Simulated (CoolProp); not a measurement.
CF3OCH3 (HFE-143m) at 256.12 K and 0.0366 MPa is compressed adiabatically to 0.231 MPa with isentropic efficiency 0.85. Each further row changes one setting.

Values from CoolProp's reference Helmholtz-energy equation of state, Akasaka 2012.

| case | work (kJ/kg) | final temperature (K) | final density (kg/m³) |
|---|---|---|---|
| as stated | 49.1 | 314.9 | 9.26 |
| efficiency 1 | 41.8 | 307.4 | 9.53 |
| efficiency 0.65 | 64.2 | 330.1 | 8.76 |
